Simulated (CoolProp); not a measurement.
Vapour-liquid equilibrium of R134a (1) + CF3OCH3 (HFE-143m) (2) at 0.701 MPa; x and y are mole fractions of (1).

The numbers come from the multi-fluid Helmholtz-energy mixture model, Tillner-Roth 1994 and Akasaka 2012; pair parameters Bell 2016 in CoolProp.

```
x      bubble temperature, mixture model (K)  bubble temperature, Raoult's law (K)  y, mixture model  y, Raoult's law
-----  -------------------------------------  ------------------------------------  ----------------  ---------------
0.05                                   304.7                                 304.8             0.059            0.058
0.125                                  304.2                                 304.4             0.143            0.142
0.2                                    303.6                                 304.0             0.225            0.225
0.275                                  303.1                                 303.6             0.304            0.306
0.35                                   302.7                                 303.2             0.381            0.385
0.425                                  302.3                                 302.8             0.456            0.462
0.5                                    301.9                                 302.4             0.530            0.537
0.575                                  301.5                                 302.0             0.602            0.611
0.65                                   301.2                                 301.6             0.673            0.683
0.725                                  300.9                                 301.2             0.744            0.754
0.8                                    300.6                                 300.9             0.814            0.823
0.875                                  300.3                                 300.5             0.884            0.890
0.95                                   300.1                                 300.1             0.954            0.957
```

The largest gap from Raoult's law is -0.5 K in bubble temperature, at x = 0.425. No azeotrope shows between x = 0.05 and 0.95.

The pair parameters rest on a limited set of measurements; away from them the model extrapolates.
